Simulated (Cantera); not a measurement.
An adiabatic, constant-volume homogeneous reactor starts with C2H4 : O2 : N2 = 1 : 3.75 : 14.1 (molar parts), at 1550 K and 750 Torr. Integrator tolerance rtol = 1e-08.

Cantera simulation using GRI-Mech 3.0 (53 species, 325 reactions); the numbers are that mechanism's predictions, not measurements. GRI-Mech 3.0 was tuned for natural gas; its chemistry of ethylene as a main component is partial and can be far from experiment.

**Question.** What does this change do: O2 3.75 to 1.8 parts?

**Answer.** 
```csv
quantity,before,after
time of steepest temperature rise,28.3 µs,37.3 µs
temperature at 4.00 s,2916 K,2724 K
equilibrium temperature,2916 K,2724 K
x(C2H4) at 4.00 s,<1e-12 (gas-phase equilibrium <1e-12),<1e-12 (gas-phase equilibrium <1e-12)
x(O2) at 4.00 s,0.0455 (gas-phase equilibrium 0.0455),0.000309 (gas-phase equilibrium 0.000309)
x(HCN) at 4.00 s,1.63e-9 (gas-phase equilibrium 1.63e-9),4.20e-8 (gas-phase equilibrium 4.20e-8)
x(H2O) at 4.00 s,0.0774 (gas-phase equilibrium 0.0774),0.0619 (gas-phase equilibrium 0.0619)
x(NO) at 4.00 s,0.0190 (gas-phase equilibrium 0.0190),0.00126 (gas-phase equilibrium 0.00126)
x(OH) at 4.00 s,0.0223 (gas-phase equilibrium 0.0223),0.00361 (gas-phase equilibrium 0.00361)
x(NO2) at 4.00 s,7.62e-6 (gas-phase equilibrium 7.62e-6),4.76e-8 (gas-phase equilibrium 4.76e-8)
```

**Question.** What does this change do: pressure from 750 Torr to 195 Torr?

**Answer.** 
```tsv
quantity	before	after
time of steepest temperature rise	28.3 µs	0.102 ms
temperature at 4.00 s	2916 K	2796 K
equilibrium temperature	2916 K	2796 K
x(C2H4) at 4.00 s	<1e-12 (gas-phase equilibrium <1e-12)	<1e-12 (gas-phase equilibrium <1e-12)
x(O2) at 4.00 s	0.0455 (gas-phase equilibrium 0.0455)	0.0480 (gas-phase equilibrium 0.0480)
x(HCN) at 4.00 s	1.63e-9 (gas-phase equilibrium 1.63e-9)	6.00e-10 (gas-phase equilibrium 6.00e-10)
x(H2O) at 4.00 s	0.0774 (gas-phase equilibrium 0.0774)	0.0728 (gas-phase equilibrium 0.0728)
x(NO) at 4.00 s	0.0190 (gas-phase equilibrium 0.0190)	0.0165 (gas-phase equilibrium 0.0165)
x(OH) at 4.00 s	0.0223 (gas-phase equilibrium 0.0223)	0.0233 (gas-phase equilibrium 0.0233)
x(NO2) at 4.00 s	7.62e-6 (gas-phase equilibrium 7.62e-6)	3.75e-6 (gas-phase equilibrium 3.75e-6)
```
